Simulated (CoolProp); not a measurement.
The fluid at 460.62 K and 13.5 MPa flows at 1.4 m/s in a round tube of 25 mm bore and 0.25 µm roughness, fully developed (64/Re and Nu = 3.66 if laminar; Colebrook and Gnielinski if turbulent). The same conditions are run with several fluids, on thermodynamics alone (safety and materials aside).

Computed with CoolProp (reference Helmholtz-energy equation of state of each fluid (n-heptane: Span 2003; m-xylene: Zhou 2012; ethanol: Schroeder 2014; n-dodecane: Lemmon 2004; toluene: Lemmon 2006)).

**Question.** Rank n-heptane, m-xylene, ethanol, n-dodecane, toluene by Reynolds number, highest first.

**Answer.** ethanol (163000), n-heptane (148000), toluene (145000), m-xylene (137000), n-dodecane (74900)

```csv
fluid,Darcy friction factor,pressure drop (Pa/m),heat-transfer coefficient (W/(m² K)),mass flow (kg/h)
n-heptane,0.0167,366,2450,1380
m-xylene,0.0169,485,2480,1810
ethanol,0.0164,400,3930,1540
n-dodecane,0.0192,484,2130,1590
toluene,0.0167,474,2500,1790
```

Transport values come from each fluid's own correlations.
